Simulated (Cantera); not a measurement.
Input: 1 mol CCl4, 0.36 mol H2, equilibrated at 1700 °C and 0.680 bar.

Equilibrium computed with Cantera from the NASA thermochemical tables; the gas is ideal and each condensed phase is pure. Candidate condensed phases: C, C6H6, C7H8, C8H18; 91 gas species. The numbers say what is thermodynamically allowed, not how fast it happens.

Base state: Cl 0.451, Cl2 0.313, HCl 0.236, C2Cl2 0.000172, CCl2 1.52e-5 (mole fractions); condensed: C(graphite).

Problem. What changes in the equilibrium state with this change: temperature from 1700 °C to 502 °C?

Solution. 
```
species             before    after
----------------  --------  -------
Cl2                  0.313    0.637
HCl                  0.236    0.319
CCl4               2.69e-6   0.0444
Cl                   0.451  4.97e-6
C2Cl2             0.000172    <1e-9
CCl2               1.52e-5    <1e-9
C(graphite), mol     0.999    0.900
```
Gases not in the tables: chlorinated aromatics.

Problem. What changes in the equilibrium state with this change: CCl4 replaced by CH2F2?

Solution. 
| species | before | after |
|---|---|---|
| HF | 0 | 0.847 |
| H2 | 4.12e-7 | 0.152 |
| H | 1.05e-6 | 0.000639 |
| Cl | 0.451 | 0 |
| Cl2 | 0.313 | 0 |
| HCl | 0.236 | 0 |
| C2Cl2 | 0.000172 | 0 |
| C2H2 (acetylene) | <1e-9 | 9.75e-5 |
| CCl2 | 1.52e-5 | 0 |
| C(graphite), mol | 0.999 | 1.000 |

Problem. What changes in the equilibrium state with this change: temperature from 1700 °C to 2050 °C?

Solution. 
```csv
species,before,after
Cl,0.451,0.727
HCl,0.236,0.194
Cl2,0.313,0.0784
H,1.05e-6,3.34e-5
CCl2,1.52e-5,3.52e-5
C2Cl2,0.000172,0.000301
"C(graphite), mol",0.999,0.998
```
